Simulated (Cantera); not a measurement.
A perfectly stirred reactor is fed with C2H4 : O2 : N2 : H2O = 1 : 3.66 : 16.5 : 1.6 (molar parts), at 3750 Torr; it is adiabatic with a 575 K inlet, and is followed from long to short residence time, starting on the burning branch (τ in s: 0.43, 0.2, 0.089, 0.04, 0.018, 0.0082, 0.0037, 0.0017, 0.00077, 0.00035, 0.00016, 7.1e-05, 3.2e-05).

Cantera simulation using GRI-Mech 3.0 (53 species, 325 reactions); the numbers are that mechanism's predictions, not measurements. GRI-Mech 3.0 was tuned for natural gas; its chemistry of ethylene as a main component is partial and can be far from experiment.

Problem. What does this change do: O2 3.66 to 4.8 parts?

Solution. 
| quantity | before | after |
|---|---|---|
| blow-out, bracketed by the residence times tried | burning at 32.0 µs, the shortest tried | burning at 32.0 µs, the shortest tried |
| x(C2H4) at τ = 0.430 s | 1.95e-7 | 2.10e-7 |
| x(O2) at τ = 0.430 s | 0.0283 | 0.0743 |
| x(H2O) at τ = 0.430 s | 0.157 | 0.150 |
| x(CH2CO) at τ = 0.430 s | 4.89e-8 | 7.40e-8 |
| x(H2O2) at τ = 0.430 s | 1.52e-7 | 1.94e-7 |
| x(C2H4) at τ = 3.70 ms | 1.30e-5 | 1.45e-5 |
| x(O2) at τ = 3.70 ms | 0.0298 | 0.0753 |
| x(H2O) at τ = 3.70 ms | 0.156 | 0.149 |
| x(CH2CO) at τ = 3.70 ms | 4.37e-6 | 6.52e-6 |
| x(H2O2) at τ = 3.70 ms | 2.63e-7 | 2.99e-7 |
